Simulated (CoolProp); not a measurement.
CF3OCH3 (HFE-143m) along the isotherm -28.15 °C: Z from the reference equation and from simpler models built on Tc = 104.8 °C, pc = 36.45 bar, ω = 0.289; each cubic takes its own stable root.

Computed with CoolProp (reference Helmholtz-energy equation of state, Akasaka 2012).

```json
[
 {"p (bar)": "0.228", "phase": "gas", "reference": "0.9882", "van der Waals": "0.9949", "Redlich-Kwong": "0.9929"},
 {"p (bar)": "0.468", "phase": "gas", "reference": "0.9757", "van der Waals": "0.9895", "Redlich-Kwong": "0.9853"},
 {"p (bar)": "0.96", "phase": "liquid", "reference": "0.003775", "van der Waals": "0.9782", "Redlich-Kwong": "0.9694"},
 {"p (bar)": "1.97", "phase": "liquid", "reference": "0.007746", "van der Waals": "0.9542", "Redlich-Kwong": "0.009572"},
 {"p (bar)": "4.05", "phase": "liquid", "reference": "0.01592", "van der Waals": "0.9005", "Redlich-Kwong": "0.01966"},
 {"p (bar)": "8.31", "phase": "liquid", "reference": "0.03263", "van der Waals": "0.05888", "Redlich-Kwong": "0.04026"},
 {"p (bar)": "17.1", "phase": "liquid", "reference": "0.06702", "van der Waals": "0.1202", "Redlich-Kwong": "0.08252"}
]
```

At some of these states van der Waals, Redlich-Kwong gives the other phase, because its saturation line lies elsewhere.
